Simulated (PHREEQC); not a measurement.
PHREEQC input (ion-association model, phreeqc.dat):

```
SOLUTION 1
  temp 25
  units mol/kgw
  pH 7 charge
  S(6) 0.045
  Na 0.045
  P 4.6e-05
  K 9.2e-05
END
```

Output:

```
Initial solution 1.

-----------------------------Solution composition------------------------------

	Elements           Molality       Moles

	K                 9.200e-05   9.200e-05
	Na                4.500e-02   4.500e-02
	P                 4.600e-05   4.600e-05
	S(6)              4.500e-02   4.500e-02

----------------------------Description of solution----------------------------

                                       pH  =   1.702      Charge balance
                                       pe  =   4.000
    Specific Conductance (µS/cm,  25°C)  = 12273
                        Density (g/cm³)  =   1.00126
                               Volume (L)  =   1.00415
                        Activity of water  =   0.998
                 Ionic strength (mol/kgw)  =   8.932e-02
                       Mass of water (kg)  =   1.000e+00
                 Total alkalinity (eq/kg)  =  -4.495e-02
                       Temperature (°C)  =  25.00
                  Electrical balance (eq)  =   2.011e-11
 Percent error, 100*(Cat-|An|)/(Cat+|An|)  =   0.00
                               Iterations  =  10
                                  Total H  = 1.110575e+02
                                  Total O  = 5.568640e+01

----------------------------Distribution of species----------------------------

                                               Log       Log       Log    mole V
   Species          Molality    Activity  Molality  Activity     Gamma  cm³/mol

   H+              2.392e-02   1.986e-02    -1.621    -1.702    -0.081      0.00
   OH-             6.607e-13   5.088e-13   -12.180   -12.293    -0.113     -3.76
   H2O             5.551e+01   9.981e-01     1.744    -0.001     0.000     18.07
H(0)          5.469e-15
   H2              2.734e-15   2.791e-15   -14.563   -14.554     0.009     28.61
K             9.200e-05
   K+              8.692e-05   6.714e-05    -4.061    -4.173    -0.112      9.23
   KSO4-           5.084e-06   4.042e-06    -5.294    -5.393    -0.100     34.36
   KHPO4-          5.747e-15   4.569e-15   -14.241   -14.340    -0.100     38.46
Na            4.500e-02
   Na+             4.316e-02   3.416e-02    -1.365    -1.466    -0.102     -1.11
   NaSO4-          1.845e-03   1.467e-03    -2.734    -2.834    -0.100     16.15
   NaHPO4-         2.924e-12   2.324e-12   -11.534   -11.634    -0.100     39.94
   NaOH            1.703e-24   1.738e-24   -23.769   -23.760     0.009     (0)
O(0)          0.000e+00
   O2              0.000e+00   0.000e+00   -63.282   -63.273     0.009     30.40
P             4.600e-05
   H3PO4           3.196e-05   3.263e-05    -4.495    -4.486     0.009     47.41
   H2PO4-          1.404e-05   1.116e-05    -4.853    -4.952    -0.100     33.56
   HPO4-2          8.949e-11   3.490e-11   -10.048   -10.457    -0.409      7.72
   NaHPO4-         2.924e-12   2.324e-12   -11.534   -11.634    -0.100     39.94
   KHPO4-          5.747e-15   4.569e-15   -14.241   -14.340    -0.100     38.46
   PO4-3           7.655e-21   7.923e-22   -20.116   -21.101    -0.985    -21.06
S(6)          4.500e-02
   SO4-2           2.215e-02   8.568e-03    -1.655    -2.067    -0.413     15.52
   HSO4-           2.100e-02   1.654e-02    -1.678    -1.781    -0.104     40.52
   NaSO4-          1.845e-03   1.467e-03    -2.734    -2.834    -0.100     16.15
   KSO4-           5.084e-06   4.042e-06    -5.294    -5.393    -0.100     34.36

------------------------------Saturation indices-------------------------------

  Phase               SI** log IAP   log K(298 K,   1 atm)

  H2(g)           -11.45    -14.55   -3.10  H2
  H2O(g)           -1.50     -0.00    1.50  H2O
  O2(g)           -60.38    -63.27   -2.89  O2

**For a gas, SI = log10(fugacity). Fugacity = pressure * phi / 1 atm.
  For ideal gases, phi = 1.
```

No solid was allowed to form. Rows of some solids may be left out of the saturation table. The pe isn't typed and stays at its default of 4, so the indices of metals, sulfur and redox gases mean little.
